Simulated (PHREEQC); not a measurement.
PHREEQC input (ion-association model, phreeqc.dat):

```
SOLUTION 1
  temp 25
  units mol/kgw
  pH 7 charge
  Cl 0.1354
  Li 0.0054
  S(6) 0.26
  Na 0.52
END
```

Output (species under 1e-10 mol/kgw left out):

```
Initial solution 1.

-----------------------------Solution composition------------------------------

	Elements           Molality       Moles

	Cl                1.354e-01   1.354e-01
	Li                5.400e-03   5.400e-03
	Na                5.200e-01   5.200e-01
	S(6)              2.600e-01   2.600e-01

----------------------------Description of solution----------------------------

                                       pH  =   1.507      Charge balance
                                       pe  =   4.000
    Specific Conductance (µS/cm,  25°C)  = 45833
                        Density (g/cm³)  =   1.02949
                               Volume (L)  =   1.01205
                        Activity of water  =   0.985
                 Ionic strength (mol/kgw)  =   6.288e-01
                       Mass of water (kg)  =   1.000e+00
                 Total alkalinity (eq/kg)  =  -1.300e-01
                       Temperature (°C)  =  25.00
                  Electrical balance (eq)  =  -1.708e-11
 Percent error, 100*(Cat-|An|)/(Cat+|An|)  =  -0.00
                               Iterations  =   8
                                  Total H  = 1.111424e+02
                                  Total O  = 5.654622e+01

----------------------------Distribution of species----------------------------

                                               Log       Log       Log    mole V
   Species          Molality    Activity  Molality  Activity     Gamma  cm³/mol

   H+              4.107e-02   3.109e-02    -1.386    -1.507    -0.121      0.00
   H2O             5.551e+01   9.846e-01     1.744    -0.007     0.000     18.07
Cl            1.354e-01
   Cl-             1.354e-01   8.599e-02    -0.868    -1.066    -0.197     18.77
Li            5.400e-03
   Li+             4.912e-03   3.415e-03    -2.309    -2.467    -0.158     -0.73
   LiSO4-          4.880e-04   3.257e-04    -3.312    -3.487    -0.176     (0)
Na            5.200e-01
   Na+             4.661e-01   3.342e-01    -0.331    -0.476    -0.145     -0.53
   NaSO4-          5.387e-02   3.659e-02    -1.269    -1.437    -0.168     20.93
S(6)          2.600e-01
   SO4-2           1.167e-01   2.184e-02    -0.933    -1.661    -0.728     17.39
   HSO4-           8.893e-02   6.602e-02    -1.051    -1.180    -0.129     40.94
   NaSO4-          5.387e-02   3.659e-02    -1.269    -1.437    -0.168     20.93
   LiSO4-          4.880e-04   3.257e-04    -3.312    -3.487    -0.176     (0)

------------------------------Saturation indices-------------------------------

  Phase               SI** log IAP   log K(298 K,   1 atm)

  H2(g)           -11.06    -14.16   -3.10  H2
  H2O(g)           -1.51     -0.01    1.50  H2O
  Halite           -3.11     -1.54    1.57  NaCl
  O2(g)           -61.17    -64.06   -2.89  O2

**For a gas, SI = log10(fugacity). Fugacity = pressure * phi / 1 atm.
  For ideal gases, phi = 1.
```

No solid was allowed to form. Rows of some solids may be left out of the saturation table. The pe isn't typed and stays at its default of 4, so the indices of metals, sulfur and redox gases mean little.
